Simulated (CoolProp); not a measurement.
The fluid at 298.15 K and 0.214 MPa is throttled through a valve to 0.0226 MPa with no heat exchange. The same conditions are run with several fluids, on thermodynamics alone (safety and materials aside).

The numbers come from the reference Helmholtz-energy equation of state of each fluid (octamethyltrisiloxane (MDM): Thol 2017; the fluoroketone C6F12O (FK-5-1-12): McLinden 2015; n-octane: Beckmüller 2019; acetone: Lemmon 2006; n-hexane: Thol 2019) in CoolProp.

| fluid | temperature change (K) | final phase | final density (kg/m³) |
|---|---|---|---|
| octamethyltrisiloxane (MDM) | +0.1 | liquid | 815 |
| the fluoroketone C6F12O (FK-5-1-12) | -13.0 | … | 20.8 |
| n-octane | +0.1 | liquid | … |
| acetone | … | … | … |
| n-hexane | +0.1 | liquid | … |

### Question
Complete the blanks.

### Answer

- the fluoroketone C6F12O (FK-5-1-12), final phase: two-phase, vapour fraction 0.146
- n-octane, final density (kg/m³): 698
- acetone, temperature change (K): -6.9
- acetone, final phase: two-phase, vapour fraction 0.028
- acetone, final density (kg/m³): 19.6
- n-hexane, final density (kg/m³): 655
